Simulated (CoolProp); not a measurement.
A single-stage vapour-compression cycle with the fluid: evaporating at 242.15 K (dew point), condensing at 298.15 K (bubble point), superheat 5 K, subcooling 5 K, compressor efficiency 0.8, no pressure losses. The same conditions are run with several fluids, on thermodynamics alone (safety and materials aside).

Model: reference Helmholtz-energy equation of state of each fluid (R1233zd(E): Akasaka 2022; R1234yf: Lemmon 2022; R22: Kamei 1995; carbonyl sulfide: Lemmon 2006; chloromethane (R40): Thol 2014; R21: Platzer 1990), in CoolProp. The equations of Platzer and Polt are older, rougher fits.

```json
[
 {"fluid": "R1233zd(E)", "cooling COP": "2.93", "pressure ratio": "12.9", "discharge temperature (K)": "(withheld)", "refrigerating effect (kJ/kg)": "162", "volumetric capacity (kJ/m³)": "(withheld)"},
 {"fluid": "R1234yf", "cooling COP": "2.68", "pressure ratio": "(withheld)", "discharge temperature (K)": "310.1", "refrigerating effect (kJ/kg)": "120", "volumetric capacity (kJ/m³)": "657"},
 {"fluid": "R22", "cooling COP": "2.80", "pressure ratio": "6.65", "discharge temperature (K)": "351.8", "refrigerating effect (kJ/kg)": "171", "volumetric capacity (kJ/m³)": "1190"},
 {"fluid": "carbonyl sulfide", "cooling COP": "2.81", "pressure ratio": "5.63", "discharge temperature (K)": "375.9", "refrigerating effect (kJ/kg)": "(withheld)", "volumetric capacity (kJ/m³)": "1640"},
 {"fluid": "chloromethane (R40)", "cooling COP": "2.84", "pressure ratio": "7.81", "discharge temperature (K)": "(withheld)", "refrigerating effect (kJ/kg)": "358", "volumetric capacity (kJ/m³)": "(withheld)"},
 {"fluid": "R21", "cooling COP": "2.95", "pressure ratio": "11.4", "discharge temperature (K)": "368.9", "refrigerating effect (kJ/kg)": "211", "volumetric capacity (kJ/m³)": "170"}
]
```

### Question
Complete the blanks.

### Answer

- R1233zd(E), discharge temperature (K): 323.8
- R1233zd(E), volumetric capacity (kJ/m³): 105
- R1234yf, pressure ratio: 7.21
- carbonyl sulfide, refrigerating effect (kJ/kg): 234
- chloromethane (R40), discharge temperature (K): 401.0
- chloromethane (R40), volumetric capacity (kJ/m³): 667
